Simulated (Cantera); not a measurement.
**Thermodynamics of silicon carbide growth, feed SiHCl3 + C2H2 + H2**

Feed: 1 mol SiHCl3, a varied amount of C2H2, 380 mol H2, held at 9800 Pa.

Method: chemical equilibrium by Gibbs-energy minimisation in Cantera with the NASA 1993 tables (ideal gas, pure condensed phases). Candidate condensed phases: C, C6H6, C7H8, C8H18, Si, SiC; 109 gas species. Mutual solubility and eutectic melting of coexisting phases are not modelled. The tables' values for SiCl3 are old estimates. Equilibrium is a limit: real reactors are often held back by kinetics, nucleation or transport.

Task: Map the stable condensed phases over T = 702, 902, 1102, 1302, 1502, 1702, 1902, 2102, 2302 °C and n(C2H2) in mol = 0.021, 0.032, 0.047, 0.071, 0.11, 0.16, 0.24, 0.36.

Result: 
```
T in °C \ n(C2H2) in mol
         0.021 0.032 0.047 0.071  0.11  0.16  0.24  0.36
   2302      A     A     A     A     A     A     A     A
   2102      A     A     A     A     A     A     A     A
   1902      A     A     B     B     B     B     B     B
   1702      C     C     C     C     C     C     C     C
   1502      C     C     C     C     C     C     C     C
   1302      C     C     C     C     C     C     C     C
   1102      C     C     C     C     C     C     C     C
    902      C     C     C     C     C     C     C     C
    702      C     C     C     C     C     C     C     B
```
A: gas only; B: SiC; C: Si + SiC.
